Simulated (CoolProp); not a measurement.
A single-stage vapour-compression cycle with the fluid: evaporating at 239.15 K (dew point), condensing at 287.15 K (bubble point), superheat 8 K, subcooling 2 K, compressor efficiency 0.7, no pressure losses. The same conditions are run with several fluids, on thermodynamics alone (safety and materials aside).

The numbers come from the reference Helmholtz-energy equation of state of each fluid (n-perfluorobutane: Gao 2022; R1234ze(E): Thol 2016; isobutene: Lemmon 2005; vinyl chloride: Thol 2022; R21: Platzer 1990; sulfur hexafluoride: Guder 2009) in CoolProp. The equations of Platzer and Polt are older, rougher fits.

```
fluid                cooling COP  pressure ratio  discharge temperature (K)  refrigerating effect (kJ/kg)  volumetric capacity (kJ/m³)
-------------------  -----------  --------------  -------------------------  ----------------------------  ---------------------------
n-perfluorobutane           2.48            8.18                      287.2                          63.6                          169
R1234ze(E)                  2.87            7.03                      314.3                           151                          429
isobutene                   2.97            7.03                      322.1                           325                          277
vinyl chloride              2.97            6.86                      369.0                           309                          390
R21                         3.00            9.11                      370.5                           219                          149
sulfur hexafluoride         2.41            4.24                      303.9                          63.4                         2130
```

The compression ends wet for: n-perfluorobutane.
